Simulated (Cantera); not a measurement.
Mixture: 4.54 % C₂H₄, 20.0 % O₂, 75.4 % N₂, equivalence ratio 0.68, at 3100000 Pa, adiabatic and at constant volume. Ignition delay is the time to a rise of 400 K.

Cantera simulation using GRI-Mech 3.0 (53 species, 325 reactions); the numbers are that mechanism's predictions, not measurements. GRI-Mech 3.0 was tuned for natural gas; its chemistry of ethylene as a main component is partial and can be far from experiment. The pressure lies above the range GRI-Mech 3.0 was tuned for (to about 10 atm).

Question: Predict: delay at 1200 K; delay at 1400 K; delay at 1600 K; delay at 1800 K; delay at 2000 K; apparent activation energy between 1800 and 2000 K.

Answer: 
| Item | Result |
|---|---|
| delay at 1200 K | 1.07 ms |
| delay at 1400 K | 24.7 µs |
| delay at 1600 K | 1.86 µs |
| delay at 1800 K | 0.626 µs |
| delay at 2000 K | 0.327 µs |
| apparent activation energy between 1800 and 2000 K | 97 kJ/mol |
